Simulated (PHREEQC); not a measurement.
Dissolve 1.2e-05 mol H2SO4, 5.8e-05 mol FeSO4 and 6.1e-05 mol Fe2(SO4)3 per kg of water at 25 °C. Closed to the air; pH follows from the charge balance.

Equilibrium calculation in PHREEQC: ion-association model, phreeqc.dat.

Task: Give the saturation index SI = log(IAP/K) of Fe(OH)3(a) (Fe(OH)3), Hematite (Fe2O3), Goethite (FeOOH), Melanterite (FeSO4:7H2O), before anything precipitates. Which could form?

Result: Fe(OH)3(a) +0.31; Hematite +14.41; Goethite +6.20; Melanterite -5.77. Supersaturated: Fe(OH)3(a), Hematite, Goethite. (pH 3.70.)
